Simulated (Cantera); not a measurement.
Mixture: C2H4 : O2 : N2 = 1 : 5.88 : 25.3 (molar parts), at 1650 Torr, adiabatic and at constant pressure. Ignition delay is the time to a rise of 400 K.

Model: GRI-Mech 3.0 (53 species, 325 reactions), integrated in Cantera. GRI-Mech 3.0 was tuned for natural gas; its chemistry of ethylene as a main component is partial and can be far from experiment.

Q: Predict: delay at 1198 K; delay at 1398 K; delay at 1598 K; delay at 1798 K; apparent activation energy between 1698 and 1898 K.

A: 
```
Property                                               Result
--------------------------------------------------  ---------
delay at 1198 K                                      0.476 ms
delay at 1398 K                                       38.9 µs
delay at 1598 K                                       15.5 µs
delay at 1798 K                                       8.44 µs
apparent activation energy between 1698 and 1898 K  70 kJ/mol
```
